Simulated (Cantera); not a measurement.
Cantera run:

```python
import numpy as np
import cantera as ct

gas_names = """
    H HO2 H2 H2O H2O2 O OH O2 O3 Si SiH SiH2 SiH3 SiH4 SiO SiO2 Si2 Si3
""".split()
cond_names = """
    H2O(s) H2O(L) Si(cr) Si(L) SiO2(Lqz) SiO2(hqz) SiO2(L)
""".split()


# ... load() reads the species with a 1 bar reference pressure and builds the phases ...
atoms = {
    'Si2H6': {'Si': 2, 'H': 6},
    'O2': {'O': 2},
    'H2': {'H': 2},
}
top_T = {}  # K; cautious upper limits of use, not melting points


# ... equilibrate(T, P, feed) seeds the gas with the atoms and calls Mixture.equilibrate('TP', solver="vcs", rtol=1e-11, max_steps=5000) ...
results = []
P = 1700  # Pa
for T in [1450, 1500, 1550, 1600, 1650, 1700, 1750, 1800, 1850, 1900, 1950, 2000, 2050, 2100]:
    for m in [0.11, 0.18, 0.3, 0.5, 0.82, 1.3, 2.2, 3.7, 6, 10, 16, 27]:
        feed = {'Si2H6': 1, 'O2': m, 'H2': 9.9}  # mol
        mix = equilibrate(T, P, feed)
        results.append((T, P, feed, dict(zip(mix.species_names, mix.species_moles))))

for T, P, feed, n in results:
    print(f"{T:7g} {feed['O2']:10.4g}  " + (" + ".join(c for c in cond_names if n.get(c, 0) > 1e-12) or "gas only"))
```

It prints:

```
   1450       0.11  Si(cr) + SiO2(hqz)
   1450       0.18  Si(cr) + SiO2(hqz)
   1450        0.3  Si(cr) + SiO2(hqz)
   1450        0.5  Si(cr) + SiO2(hqz)
   1450       0.82  Si(cr) + SiO2(hqz)
   1450        1.3  Si(cr) + SiO2(hqz)
   1450        2.2  SiO2(hqz)
   1450        3.7  SiO2(hqz)
   1450          6  SiO2(hqz)
   1450         10  SiO2(hqz)
   1450         16  SiO2(hqz)
   1450         27  SiO2(hqz)
   1500       0.11  Si(cr)
   1500       0.18  Si(cr)
   1500        0.3  Si(cr) + SiO2(hqz)
   1500        0.5  Si(cr) + SiO2(hqz)
   1500       0.82  Si(cr) + SiO2(hqz)
   1500        1.3  Si(cr) + SiO2(hqz)
   1500        2.2  SiO2(hqz)
   1500        3.7  SiO2(hqz)
   1500          6  SiO2(hqz)
   1500         10  SiO2(hqz)
   1500         16  SiO2(hqz)
   1500         27  SiO2(hqz)
   1550       0.11  Si(cr)
   1550       0.18  Si(cr)
   1550        0.3  Si(cr)
   1550        0.5  Si(cr)
   1550       0.82  Si(cr) + SiO2(hqz)
   1550        1.3  Si(cr) + SiO2(hqz)
   1550        2.2  SiO2(hqz)
   1550        3.7  SiO2(hqz)
   1550          6  SiO2(hqz)
   1550         10  SiO2(hqz)
   1550         16  SiO2(hqz)
   1550         27  SiO2(hqz)
   1600       0.11  Si(cr)
   1600       0.18  Si(cr)
   1600        0.3  Si(cr)
   1600        0.5  Si(cr)
   1600       0.82  Si(cr)
   1600        1.3  SiO2(hqz)
   1600        2.2  SiO2(hqz)
   1600        3.7  SiO2(hqz)
   1600          6  SiO2(hqz)
   1600         10  SiO2(hqz)
   1600         16  SiO2(hqz)
   1600         27  SiO2(hqz)
   1650       0.11  Si(cr)
   1650       0.18  Si(cr)
   1650        0.3  Si(cr)
   1650        0.5  Si(cr)
   1650       0.82  Si(cr)
   1650        1.3  SiO2(hqz)
   1650        2.2  SiO2(hqz)
   1650        3.7  SiO2(hqz)
   1650          6  SiO2(hqz)
   1650         10  SiO2(hqz)
   1650         16  SiO2(hqz)
   1650         27  SiO2(hqz)
   1700       0.11  Si(L)
   1700       0.18  Si(L)
   1700        0.3  Si(L)
   1700        0.5  Si(L)
   1700       0.82  Si(L)
   1700        1.3  SiO2(L)
   1700        2.2  SiO2(L)
   1700        3.7  SiO2(L)
   1700          6  SiO2(L)
   1700         10  SiO2(L)
   1700         16  SiO2(L)
   1700         27  SiO2(L)
   1750       0.11  Si(L)
   1750       0.18  Si(L)
   1750        0.3  Si(L)
   1750        0.5  Si(L)
   1750       0.82  Si(L)
   1750        1.3  SiO2(L)
   1750        2.2  SiO2(L)
   1750        3.7  SiO2(L)
   1750          6  SiO2(L)
   1750         10  SiO2(L)
   1750         16  SiO2(L)
   1750         27  SiO2(L)
   1800       0.11  Si(L)
   1800       0.18  Si(L)
   1800        0.3  Si(L)
   1800        0.5  Si(L)
   1800       0.82  Si(L)
   1800        1.3  SiO2(L)
   1800        2.2  SiO2(L)
   1800        3.7  SiO2(L)
   1800          6  SiO2(L)
   1800         10  SiO2(L)
   1800         16  SiO2(L)
   1800         27  SiO2(L)
   1850       0.11  Si(L)
   1850       0.18  Si(L)
   1850        0.3  Si(L)
   1850        0.5  Si(L)
   1850       0.82  Si(L)
   1850        1.3  SiO2(L)
   1850        2.2  SiO2(L)
   1850        3.7  SiO2(L)
   1850          6  SiO2(L)
   1850         10  SiO2(L)
   1850         16  SiO2(L)
   1850         27  SiO2(L)
   1900       0.11  Si(L)
   1900       0.18  Si(L)
   1900        0.3  Si(L)
   1900        0.5  Si(L)
   1900       0.82  Si(L)
   1900        1.3  SiO2(L)
   1900        2.2  SiO2(L)
   1900        3.7  SiO2(L)
   1900          6  SiO2(L)
   1900         10  SiO2(L)
   1900         16  SiO2(L)
   1900         27  SiO2(L)
   1950       0.11  Si(L)
   1950       0.18  Si(L)
   1950        0.3  Si(L)
   1950        0.5  Si(L)
   1950       0.82  Si(L)
   1950        1.3  SiO2(L)
   1950        2.2  SiO2(L)
   1950        3.7  SiO2(L)
   1950          6  SiO2(L)
   1950         10  SiO2(L)
   1950         16  SiO2(L)
   1950         27  SiO2(L)
   2000       0.11  Si(L)
   2000       0.18  Si(L)
   2000        0.3  Si(L)
   2000        0.5  Si(L)
   2000       0.82  Si(L)
   2000        1.3  SiO2(L)
   2000        2.2  SiO2(L)
   2000        3.7  SiO2(L)
   2000          6  SiO2(L)
   2000         10  SiO2(L)
   2000         16  SiO2(L)
   2000         27  SiO2(L)
   2050       0.11  Si(L)
   2050       0.18  Si(L)
   2050        0.3  Si(L)
   2050        0.5  Si(L)
   2050       0.82  Si(L)
   2050        1.3  gas only
   2050        2.2  SiO2(L)
   2050        3.7  SiO2(L)
   2050          6  SiO2(L)
   2050         10  SiO2(L)
   2050         16  SiO2(L)
   2050         27  SiO2(L)
   2100       0.11  Si(L)
   2100       0.18  Si(L)
   2100        0.3  Si(L)
   2100        0.5  Si(L)
   2100       0.82  Si(L)
   2100        1.3  gas only
   2100        2.2  SiO2(L)
   2100        3.7  SiO2(L)
   2100          6  SiO2(L)
   2100         10  SiO2(L)
   2100         16  SiO2(L)
   2100         27  SiO2(L)
```

Method: chemical equilibrium by Gibbs-energy minimisation in Cantera with the NASA 1993 tables (ideal gas, pure condensed phases). The feed counts by its element totals alone. Mutual solubility and eutectic melting of coexisting phases are not modelled. The tables hold silica as quartz up to 1696 K and as liquid above; real silica turns to tridymite and cristobalite and melts near 1996 K.
